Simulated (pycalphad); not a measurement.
An equivalent pycalphad script:

```python
from pycalphad import Database, equilibrium, calculate, variables as v
import numpy as np
db = Database('COST507.tdb')
comps = ['MG', 'AL', 'SI', 'CU', 'VA']
phases = ['ALCU_DELTA', 'ALCU_EPSILON', 'ALCU_ETA', 'ALCU_PRIME', 'ALCU_THETA', 'ALCU_ZETA', 'ALMG_BETA', 'ALMG_EPS', 'ALMG_GAMMA', 'BCC_A2', 'CU19SI6_ETA', 'CU33SI7_DELTA', 'CU4SI_EPSILON', 'CU56SI11_GAMMA', 'CUMG2', 'CUMGSI_SIGMA', 'CUMGSI_TAU', 'DIAMOND_A4', 'FCC_A1', 'GAMMA_D83', 'GAMMA_H', 'HCP_A3', 'LAVES_C15', 'LAVES_C36', 'LIQUID', 'MG2SI', 'QPHASE', 'SPHASE', 'TAU', 'VPHASE']
eq = equilibrium(db, comps, phases, {v.X('AL'): 0.0158, v.X('SI'): 0.1786, v.X('CU'): 0.0129, v.T: np.arange(1650, 349, -25), v.P: 101325, v.N: 1}, output=['HM', 'SM'])
```

CALPHAD calculation (pycalphad, COST 507 light-alloy database (1999)), 1 atm. No gas phase is included, though pure Mg would boil below 1377 °C. The data set is of 1999 and partly superseded. The system is extrapolated from its subsystems; higher-order compounds may be missing. Phase fractions are per mole of atoms. Diffusion is slow at the low end, where real alloys seldom reach equilibrium.

Results at three of the temperatures:

```
T = 1175.00 K, P = 101325 Pa, N = 1 mol of atoms
G = -67551 J/mol, H = 22833 J/mol, S = 76.92 J/(mol K)  (SER reference)
chemical potentials (J/mol): Mg -62996, Al -93404, Si -81170, Cu -127211
phase             fraction      x(Mg)      x(Al)      x(Si)      x(Cu)
LIQUID              0.7186     0.8420     0.0220     0.1180     0.0180
MG2SI               0.2814     0.6667       none     0.3333       none
```

```
T = 1125.00 K, P = 101325 Pa, N = 1 mol of atoms
G = -63791 J/mol, H = 18994 J/mol, S = 73.59 J/(mol K)  (SER reference)
chemical potentials (J/mol): Mg -58400, Al -87379, Si -81611, Cu -119451
phase             fraction      x(Mg)      x(Al)      x(Si)      x(Cu)
LIQUID              0.6374     0.8644     0.0248     0.0906     0.0202
MG2SI               0.3626     0.6667       none     0.3333       none
```

```
T = 575.00 K, P = 101325 Pa, N = 1 mol of atoms
G = -31346 J/mol, H = -5444 J/mol, S = 45.05 J/(mol K)  (SER reference)
chemical potentials (J/mol): Mg -21424, Al -34888, Si -72993, Cu -60131
phase             fraction      x(Mg)      x(Al)      x(Si)      x(Cu)
MG2SI               0.5358     0.6667       none     0.3333       none
HCP_A3              0.4251     0.9938     0.0062   5.94e-09    3.5e-06
LAVES_C36           0.0391     0.3334     0.3366       none     0.3299
```

Changes of the phase set, refined by bisection:

```json
[
 {"T (°C)": "985.3", "phases above": "LIQUID", "phases below": "LIQUID + MG2SI"},
 {"T (°C)": "602.8", "phases above": "LIQUID + MG2SI", "phases below": "HCP_A3 + LIQUID + MG2SI"},
 {"T (°C)": "520.9", "phases above": "HCP_A3 + LIQUID + MG2SI", "phases below": "HCP_A3 + LAVES_C15 + LIQUID + MG2SI"},
 {"T (°C)": "520.0", "phases above": "HCP_A3 + LAVES_C15 + LIQUID + MG2SI", "phases below": "HCP_A3 + LAVES_C15 + MG2SI"},
 {"T (°C)": "415.2", "phases above": "HCP_A3 + LAVES_C15 + MG2SI", "phases below": "HCP_A3 + LAVES_C15 + LAVES_C36 + MG2SI"},
 {"T (°C)": "380.2", "phases above": "HCP_A3 + LAVES_C15 + LAVES_C36 + MG2SI", "phases below": "HCP_A3 + LAVES_C36 + MG2SI"},
 {"T (°C)": "138.1", "phases above": "HCP_A3 + LAVES_C36 + MG2SI", "phases below": "HCP_A3 + LAVES_C36 + MG2SI + QPHASE"}
]
```

Database names, with the compositions (at.%) that they take in these runs: MG2SI: Mg 67 Si 33; LAVES_C15: Cu 38 Mg 33 Al 28; LAVES_C36: Al 33-36 Cu 31-34 Mg 33; QPHASE: Al 44 Mg 38 Cu 19. HCP_A3 is hcp. An entry "none" or "no" means that the model of the phase leaves that element out.
